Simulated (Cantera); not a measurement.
Input (Python, Cantera) and output of one run.

```python
import numpy as np
import cantera as ct

gas_names = """
    C CCL CCL2 CCL3 CCL4 CH CHCL CHCL3 CH2 CH2CL2 CH3 CH3CL CH4 C2 C2CL2 C2CL4 C2CL6 C2H C2HCL
    C2H2,acetylene C2H2,vinylidene C2H3,vinyl C2H4 C2H5 C2H6 C3 C3H3,propargyl C3H4,allene C3H4,propyne
    C3H4,cyclo- C3H5,allyl C3H6,propylene C3H6,cyclo- C3H7,n-propyl C3H7,i-propyl C3H8 C4 C4H2
    C4H4,1,3-cyclo- C4H6,butadiene C4H6,2-butyne C4H6,cyclo- C4H8,1-butene C4H8,cis2-buten
    C4H8,tr2-butene C4H8,isobutene C4H8,cyclo- C4H9,n-butyl C4H9,i-butyl C4H9,s-butyl C4H9,t-butyl
    C4H10,isobutane C4H10,n-butane C5 C5H6,1,3cyclo- C5H8,cyclo- C5H10,1-pentene C5H10,cyclo-
    C5H11,pentyl C5H11,t-pentyl C5H12,n-pentane C5H12,i-pentane CH3C(CH3)2CH3 C6H2 C6H5,phenyl C6H6
    C6H10,cyclo- C6H12,1-hexene C6H12,cyclo- C6H13,n-hexyl C7H7,benzyl C7H8 C7H14,1-heptene
    C7H15,n-heptyl C7H16,n-heptane C8H8,styrene C8H10,ethylbenz C8H16,1-octene C8H17,n-octyl
    C8H18,isooctane C8H18,n-octane C9H19,n-nonyl C10H8,naphthale C10H21,n-decyl C12H9,o-bipheny
    C12H10,bipheny CL CL2 H HCL H2 Si SiC SiC2 SiC4H12 SiCL SiCL2 SiCL3 SiCL4 SiH SiHCL3 SiH2 SiH2CL2
    SiH3 SiH3CL SiH4 Si2 Si2C Si3
""".split()
cond_names = """
    C(gr) C6H6(L) C7H8(L) C8H18(L),n-octa Si(cr) Si(L) SiC(b)
""".split()


def load(file, names, dense=False):
    # The tables refer to 1 bar. Condensed volumes are neglected.
    table = {s.name: s for s in ct.Species.list_from_file(file)}
    out = []
    for n in names:
        d = dict(table[n].input_data)
        d["thermo"] = dict(d["thermo"], **{"reference-pressure": 1e5})
        if dense:
            d["equation-of-state"] = {"model": "constant-volume", "density": "1e6 g/cm^3"}
        out.append(ct.Species.from_dict(d))
    return out


gas = ct.Solution(thermo="ideal-gas", species=load("nasa_gas.yaml", gas_names))
cond = {s.name: ct.Solution(thermo="fixed-stoichiometry", species=[s], name=s.name)
        for s in load("nasa_condensed.yaml", cond_names, dense=True)}
atoms = {
    'CH3SiH3': {'C': 1, 'H': 6, 'Si': 1},
    'HCl': {'H': 1, 'CL': 1},
    'H2': {'H': 2},
    'C3H8': {'C': 3, 'H': 8},
}
top_T = {'C(gr)': 4500, 'SiC(b)': 3050}  # K; cautious upper limits of use, not melting points


def equilibrate(T, P, feed):
    n = {}
    for name, mol in feed.items():
        for a, k in atoms[name].items():
            n[a] = n.get(a, 0.0) + k * mol
    gas.TPX = T, P, n
    mass = sum(n.values()) * gas.mean_molecular_weight
    gas.equilibrate("TP")
    valid = [c for c in cond.values() if c.min_temp <= T <= top_T.get(c.name, c.max_temp)]
    mix = ct.Mixture([(gas, mass / gas.mean_molecular_weight)] + [(c, 0.0) for c in valid])
    mix.T, mix.P = T, P
    mix.equilibrate("TP", solver="vcs", rtol=1e-11, max_steps=5000)
    return mix


results = []
feed = {'CH3SiH3': 1, 'HCl': 0.25, 'H2': 26, 'C3H8': 0.014}  # mol
P = 13000  # Pa
for T in [1300, 1400, 1500, 1600, 1700, 1800, 1900, 2000]:
    mix = equilibrate(T, P, feed)
    results.append((T, P, feed, dict(zip(mix.species_names, mix.species_moles))))
    x = sorted(zip(gas.X, gas.species_names), reverse=True)
    print(f"T = {T:g} K  P = {P:g} Pa  gas = {mix.phase_moles(0):.4g} mol")
    print("   x: " + "  ".join(f"{s} {v:.3e}" for v, s in x if v > 0.0001))
    print("   condensed (mol): " + ("  ".join(f"{mix.phase(i).name} {mix.phase_moles(i):.4g}"
          for i in range(1, mix.n_phases) if mix.phase_moles(i) > 1e-12) or "none"))
```

It prints:

```
T = 1300 K  P = 13000 Pa  gas = 29.28 mol
   x: H2 9.905e-01  HCL 8.538e-03  CH4 1.003e-03
   condensed (mol): C(gr) 0.01261  SiC(b) 1
T = 1400 K  P = 13000 Pa  gas = 29.29 mol
   x: H2 9.909e-01  HCL 8.533e-03  CH4 5.514e-04
   condensed (mol): C(gr) 0.02572  SiC(b) 1
T = 1500 K  P = 13000 Pa  gas = 29.3 mol
   x: H2 9.911e-01  HCL 8.529e-03  CH4 3.281e-04
   condensed (mol): C(gr) 0.03188  SiC(b) 0.9999
T = 1600 K  P = 13000 Pa  gas = 29.3 mol
   x: H2 9.911e-01  HCL 8.525e-03  CH4 2.085e-04  H 1.501e-04
   condensed (mol): C(gr) 0.03433  SiC(b) 0.9999
T = 1700 K  P = 13000 Pa  gas = 29.31 mol
   x: H2 9.909e-01  HCL 8.520e-03  H 4.068e-04  CH4 1.398e-04
   condensed (mol): C(gr) 0.0337  SiC(b) 0.9999
T = 1800 K  P = 13000 Pa  gas = 29.32 mol
   x: H2 9.902e-01  HCL 8.510e-03  H 9.882e-04  C2H2,acetylene 1.737e-04
   condensed (mol): C(gr) 0.02906  SiC(b) 0.9998
T = 1900 K  P = 13000 Pa  gas = 29.34 mol
   x: H2 9.888e-01  HCL 8.492e-03  H 2.189e-03  C2H2,acetylene 3.776e-04
   condensed (mol): C(gr) 0.01805  SiC(b) 0.9996
T = 2000 K  P = 13000 Pa  gas = 29.37 mol
   x: H2 9.862e-01  HCL 8.462e-03  H 4.479e-03  C2H2,acetylene 7.060e-04
   condensed (mol): SiC(b) 0.9987
```

Method: chemical equilibrium by Gibbs-energy minimisation in Cantera with the NASA 1993 tables (ideal gas, pure condensed phases). The feed counts by its element totals alone.
